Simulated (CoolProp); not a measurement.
The fluid at 333.73 K and 0.414 MPa is throttled through a valve to 0.0807 MPa with no heat exchange. The same conditions are run with several fluids, on thermodynamics alone (safety and materials aside).

The numbers come from the reference Helmholtz-energy equation of state of each fluid (R1336mzz(E): Akasaka 2023; R227EA: Lemmon 2016; R124: de Vries 1995; CF3OCH3 (HFE-143m): Akasaka 2012; CH3F (R41): Lemmon 2006) in CoolProp.

```json
[
 {"fluid": "R1336mzz(E)", "temperature change (K)": "-6.7", "final density (kg/m³)": "4.98"},
 {"fluid": "R227EA", "temperature change (K)": "-4.3", "final density (kg/m³)": "5.09"},
 {"fluid": "R124", "temperature change (K)": "-5.6", "final density (kg/m³)": "4.10"},
 {"fluid": "CF3OCH3 (HFE-143m)", "temperature change (K)": "-5.7", "final density (kg/m³)": "3.00"},
 {"fluid": "CH3F (R41)", "temperature change (K)": "-4.4", "final density (kg/m³)": "1.01"}
]
```
